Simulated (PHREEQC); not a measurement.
1.5 mol of Quartz (SiO2) reacts with 1 kg of water at 25 °C by the database's rate law, with 14 m² per mol, salt factor 1. Oxygen is held at 0.21 atm. The system is closed to CO2. Precipitation was switched off in this run.

Base run: PHREEQC, ion-association model, phreeqc.dat. Each further column changes one thing. The table gives dissolved Si (mol/kgw).

| time (s) | base | surface area ten times larger | temperature from 25 to 40 °C |
|---|---|---|---|
| 8000 | 3.41e-9 | 3.41e-8 | 1.94e-8 |
| 20100 | 8.58e-9 | 8.57e-8 | 4.88e-8 |
| 80000 | 3.41e-8 | 3.41e-7 | 1.94e-7 |
| 318000 | 1.36e-7 | 1.35e-6 | 7.70e-7 |
| 800000 | 3.41e-7 | 3.36e-6 | 1.93e-6 |
| 2010000 | 8.54e-7 | 8.23e-6 | 4.81e-6 |
| 8000000 | 3.36e-6 | 2.91e-5 | 1.84e-5 |

 Away from 25 °C the constants follow the database's enthalpies or fits; those with neither stay at their 25 °C values.
